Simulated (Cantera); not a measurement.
Input (Python, Cantera):

```python
import numpy as np
import cantera as ct

gas = ct.Solution("gri30.yaml")
gas.TPX = 673, 500000, {'C2H6': 1, 'O2': 3.68, 'N2': 13.9}
flame = ct.FreeFlame(gas, width=0.013)
flame.set_refine_criteria(ratio=3, slope=0.08, curve=0.16)
flame.transport_model = "mixture-averaged"
flame.solve(loglevel=0, auto=True)
flame.transport_model = "multicomponent"
flame.soret_enabled = True
flame.solve(loglevel=0, refine_grid=True)
z, T = flame.grid, flame.T
thick = (T[-1] - T[0]) / np.gradient(T, z).max()
show = ['C2H6', 'O2', 'H2O', 'HCN', 'C2H', 'CO']
print(f"laminar burning velocity  {flame.velocity[0] * 100:.3f} cm/s")
print(f"burnt temperature         {T[-1]:.1f} K")
print(f"thermal thickness         {thick * 1e3:.4f} mm")
print(f"grid points               {len(z)}")
z0 = z[flame.heat_release_rate.argmax()]
print(f"{'z/mm':>9s}{'T/K':>9s}{'u/(m/s)':>9s}" + "".join(f"{s:>11s}" for s in show))
rows = []
for k in (-3, -2, -1.5, -1, -0.5, -0.25, 0, 0.25, 0.5, 1, 2, 4, 8):
    zz = z0 + k * thick
    rows.append([k * thick, np.interp(zz, z, T), np.interp(zz, z, flame.velocity),
                 *(np.interp(zz, z, flame.X[gas.species_index(s)]) for s in show)])
    print(f"{rows[-1][0] * 1e3:9.3f}{rows[-1][1]:9.1f}{rows[-1][2]:9.3f}" + "".join(f"{x:11.3e}" for x in rows[-1][3:]))
```

It prints:

```
laminar burning velocity  117.905 cm/s
burnt temperature         2466.7 K
thermal thickness         0.0749 mm
grid points               149
     z/mm      T/K  u/(m/s)       C2H6         O2        H2O        HCN        C2H         CO
   -0.225    673.2    1.180  5.379e-02  1.979e-01  6.555e-05  1.072e-10 -2.586e-18  7.326e-06
   -0.150    675.5    1.186  5.372e-02  1.975e-01  5.229e-04  1.439e-09  3.785e-19  7.703e-05
   -0.112    683.4    1.202  5.359e-02  1.966e-01  1.844e-03  7.544e-09  4.651e-18  3.341e-04
   -0.075    733.2    1.296  5.257e-02  1.916e-01  8.365e-03  6.169e-08  2.060e-17  2.056e-03
   -0.037   1051.9    1.894  3.955e-02  1.598e-01  4.099e-02  6.209e-07  4.669e-11  1.480e-02
   -0.019   1440.7    2.647  1.752e-02  1.186e-01  7.748e-02  1.633e-06  3.040e-08  3.339e-02
    0.000   1846.5    3.451  1.111e-03  7.081e-02  1.144e-01  3.401e-06  1.913e-06  5.389e-02
    0.019   2036.4    3.809  2.825e-06  4.335e-02  1.306e-01  3.107e-06  1.361e-06  5.284e-02
    0.037   2112.1    3.931  1.387e-09  3.305e-02  1.345e-01  1.221e-06  6.702e-08  4.269e-02
    0.075   2202.9    4.070  2.151e-14  2.626e-02  1.370e-01  1.379e-07  1.111e-10  3.117e-02
    0.150   2301.0    4.225 -3.623e-16  2.161e-02  1.414e-01  2.970e-09  1.461e-15  2.343e-02
    0.299   2384.6    4.357 -3.346e-17  1.797e-02  1.463e-01  4.475e-11 -1.802e-17  1.792e-02
    0.599   2439.1    4.440  2.522e-18  1.538e-02  1.495e-01  3.335e-11  3.098e-18  1.369e-02
```

Detailed kinetics in Cantera: GRI-Mech 3.0 (53 species, 325 reactions). Burning velocities carry a grid error of a few per cent, more on coarse grids.
